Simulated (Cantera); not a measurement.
**Adiabatic ignition**

An adiabatic, constant-pressure homogeneous reactor starts with 4.52 % CH₄, 20.1 % O₂, 75.4 % N₂, at 1523 K and 1500 Torr.

Model: GRI-Mech 3.0 (53 species, 325 reactions), integrated in Cantera.

```csv
t (s),T (K),x CH₄,x O₂,x H₂O₂,x CH₂,x CH₂O
2.00e-6,1523,0.0452,0.201,1.07e-9,<1e-12,4.72e-9
4.33e-6,1523,0.0452,0.201,3.93e-9,<1e-12,2.48e-8
9.38e-6,1523,0.0452,0.201,1.21e-8,<1e-12,1.29e-7
2.03e-5,1523,0.0452,0.201,3.05e-8,2.39e-12,6.95e-7
4.40e-5,1523,0.0451,0.201,6.60e-8,1.71e-11,4.18e-6
9.53e-5,1523,0.0451,0.200,1.23e-7,2.07e-10,3.06e-5
0.000206,1525,0.0445,0.200,3.54e-7,3.90e-9,0.000270
0.000447,2175,<1e-12,0.108,2.89e-7,<1e-12,2.23e-11
0.000969,2402,<1e-12,0.108,2.25e-7,<1e-12,1.08e-12
0.00210,2401,<1e-12,0.108,2.25e-7,<1e-12,1.07e-12
0.00454,2399,<1e-12,0.107,2.23e-7,<1e-12,1.05e-12
0.00984,2395,<1e-12,0.106,2.20e-7,<1e-12,1.02e-12
0.0213,2389,<1e-12,0.105,2.16e-7,<1e-12,<1e-12
0.0462,2383,<1e-12,0.103,2.11e-7,<1e-12,<1e-12
0.100,2380,<1e-12,0.102,2.09e-7,<1e-12,<1e-12
```
x: mole fraction; the columns are a selection and need not sum to one.

```json
{
 "time_of_steepest_temperature_rise": "0.424 ms",
 "temperature at 0.100 s": "2380 K",
 "equilibrium_temperature": "2380 K",
 "x(CH₄) at 0.100 s": "<1e-12 (gas-phase equilibrium <1e-12)",
 "x(O₂) at 0.100 s": "0.102 (gas-phase equilibrium 0.102)",
 "x(H₂O₂) at 0.100 s": "2.09e-7 (gas-phase equilibrium 2.09e-7)"
}
```
